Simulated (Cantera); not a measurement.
Input (Python, Cantera) and output of one run.

```python
import numpy as np
import cantera as ct

gas_names = """
    O2 SiO
""".split()
cond_names = """
    Si2N2O(s) Si3N4(a)
""".split()


# ... load() reads the species with a 1 bar reference pressure and builds the phases ...
species = {s.name: s for s in load("nasa_gas.yaml", gas_names) + load("nasa_condensed.yaml", cond_names)}
# Each term lists the table entries of one substance; the one whose range holds T is used.
reactions = {
    '4 Si2N2O = 2 Si3N4 + O2(g) + 2 SiO(g)':
        [(-4, ['Si2N2O(s)']), (2, ['Si3N4(a)']), (1, ['O2']), (2, ['SiO'])],
}


def pick(names, T):
    return next(species[n] for n in names if species[n].thermo.min_temp <= T <= species[n].thermo.max_temp)


results = []
for label, terms in reactions.items():
    print(label)
    print("     T/K   dH/kJ  dS/(J/K)   dG/kJ   log10 K")
    for T in [750, 850, 950, 1050, 1150, 1250, 1350, 1450, 1550, 1650, 1750]:
        used = [(nu, pick(names, T)) for nu, names in terms]
        dH = sum(nu * s.thermo.h(T) for nu, s in used) / 1e6
        dS = sum(nu * s.thermo.s(T) for nu, s in used) / 1e3
        dG = dH - T * dS / 1e3
        logK = -dG * 1e6 / (ct.gas_constant * T * np.log(10))
        results.append((label, T, dH, dS, dG, logK, [s.name for _, s in used]))
        print(f"{T:8g} {dH:8.1f} {dS:8.1f} {dG:8.1f} {logK:8.2f}")
```

Output:

```
4 Si2N2O = 2 Si3N4 + O2(g) + 2 SiO(g)
     T/K   dH/kJ  dS/(J/K)   dG/kJ   log10 K
     750   2075.0    626.1   1605.4  -111.81
     850   2068.9    618.4   1543.2   -94.83
     950   2063.7    612.6   1481.7   -81.47
    1050   2058.5    607.5   1420.7   -70.67
    1150   2053.7    603.1   1360.1   -61.78
    1250   2049.3    599.4   1300.0   -54.32
    1350   2045.0    596.1   1240.3   -47.99
    1450   2040.8    593.1   1180.8   -42.54
    1550   2036.6    590.3   1121.6   -37.80
    1650   2032.3    587.6   1062.7   -33.64
    1750   2027.8    584.9   1004.1   -29.97
```

Source: NASA polynomial tables (part measured, part estimated), evaluated in Cantera. Condensed species are held in their standard states even where they would react or evaporate.
